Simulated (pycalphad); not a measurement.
All values are pycalphad results on the COST 507 light-alloy database (1999) (1 atm), not direct measurements. The database dates from 1999; later assessments differ in places, in temperatures and in the compounds included. Amounts are mole fractions of atoms.

Give the equilibrium state of Mg-12.06Si-0.51Cu (at.%) at 657 °C.


```
T = 930.00 K, P = 101325 Pa, N = 1 mol of atoms
G = -47176 J/mol, H = 15426 J/mol, S = 67.31 J/(mol K)  (SER reference)
chemical potentials (J/mol): Mg -42070, Si -81893, Cu -101552
phase             fraction      x(Mg)      x(Si)      x(Cu)
LIQUID              0.6732     0.9751     0.0173     0.0076
MG2SI               0.3268     0.6667     0.3333       none
```

Give the equilibrium state of Mg-12.06Si-0.51Cu (at.%) at 457 °C.

hcp, fraction 0.624, with <0.01 Si, 0.04 Cu at.%; MG2SI, fraction 0.362, with 33.3 Si, no Cu at.%; CUMG2, fraction 0.015, with no Si, 33.3 Cu at.%.

Database names, with the compositions (at.%) that they take in these runs: MG2SI: Mg 67 Si 33; CUMG2: Mg 67 Cu 33. An entry "none" or "no" means that the model of the phase leaves that element out.
